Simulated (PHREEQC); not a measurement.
Solution (25 °C): 0.18 mol/kgw NaOH and 6.3e-05 mol/kgw NaAsO2. Closed to the air; pH follows from the charge balance.

Computed with PHREEQC (ion-association model, wateq4f.dat).

No solid was allowed to form.

Q: What pH does the model give?

A: pH 13.11.

Q: In which forms is As present?

A: H2AsO3- 94 %, HAsO3-2 5.7 % of the As.
